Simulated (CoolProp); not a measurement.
The fluid at 293.15 K and 0.0651 MPa is compressed adiabatically to 0.17 MPa with isentropic efficiency 0.9. The same conditions are run with several fluids, on thermodynamics alone (safety and materials aside).

Model: reference Helmholtz-energy equation of state of each fluid (R236EA: Rui 2013; trans-2-butene: Lemmon 2005; R1234ze(E): Thol 2016; ammonia: Gao 2020; isobutene: Lemmon 2005), in CoolProp.

```csv
fluid,work (kJ/kg),final temperature (K),final density (kg/m³)
R236EA,17.1,…,…
trans-2-butene,47.2,…,3.67
R1234ze(E),23.2,…,…
ammonia,170,…,…
isobutene,47.2,…,3.67
```

Complete the blanks.


- R236EA, final temperature (K): 315.0
- R236EA, final density (kg/m³): 10.4
- trans-2-butene, final temperature (K): 324.6
- R1234ze(E), final temperature (K): 320.8
- R1234ze(E), final density (kg/m³): 7.50
- ammonia, final temperature (K): 372.5
- ammonia, final density (kg/m³): 0.942
- isobutene, final temperature (K): 324.0
